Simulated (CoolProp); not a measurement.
A single-stage vapour-compression cycle with the fluid: evaporating at 261.15 K (dew point), condensing at 284.15 K (bubble point), superheat 5 K, subcooling 5 K, compressor efficiency 0.65, no pressure losses. The same conditions are run with several fluids, on thermodynamics alone (safety and materials aside).

Values from CoolProp's reference Helmholtz-energy equation of state of each fluid (CHF3 (R23): Penoncello 2003; dimethyl ether: Wu 2011; R143a: Lemmon and Jacobsen 2000; R407C: Lemmon 2003; C3F8 (R218): Lemmon 2006; sulfur hexafluoride: Guder 2009). Blends and air are pseudo-pure fits.

| fluid | cooling COP | pressure ratio | discharge temperature (K) | refrigerating effect (kJ/kg) | volumetric capacity (kJ/m³) |
|---|---|---|---|---|---|
| CHF3 (R23) | [?] | 1.87 | [?] | 136 | 10200 |
| dimethyl ether | [?] | [?] | 311.2 | 416 | 1560 |
| R143a | 6.75 | 2.06 | [?] | 177 | 3190 |
| R407C | 5.27 | 2.70 | 318.3 | [?] | 2490 |
| C3F8 (R218) | [?] | 2.12 | 287.0 | 80.1 | 2070 |
| sulfur hexafluoride | [?] | 1.89 | 294.0 | 77.2 | 5420 |

Complete the blanks.


- CHF3 (R23), cooling COP: 5.78
- CHF3 (R23), discharge temperature (K): 309.0
- dimethyl ether, cooling COP: 6.97
- dimethyl ether, pressure ratio: 2.25
- R143a, discharge temperature (K): 301.3
- R407C, refrigerating effect (kJ/kg): 199
- C3F8 (R218), cooling COP: 6.61
- sulfur hexafluoride, cooling COP: 6.32
